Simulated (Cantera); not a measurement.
Input: 1 mol acetone, 0.11 mol CO2, 14 mol N2, held at 10.0 Torr.

These are equilibrium values from Cantera (NASA tables, ideal gas, pure condensed phases), not measurements of a reactor. Candidate condensed phases: C, C6H6, C7H8, C8H18, H2O; 136 gas species. The feed counts by its element totals alone. Kinetics and transport are ignored. All values below are at 952 °C.

Base state: N2 0.768, H2 0.165, CO 0.0670, HCN 3.48e-5 (mole fractions); condensed: C(graphite).

### Question
What changes in the equilibrium state with this change: acetone replaced by CH4?

### Answer
```tsv
species	before	after
N2	0.768	0.863
H2	0.165	0.123
CO	0.0670	0.0136
HCN	3.48e-5	3.19e-5
C(graphite), mol	1.89	0.889
```
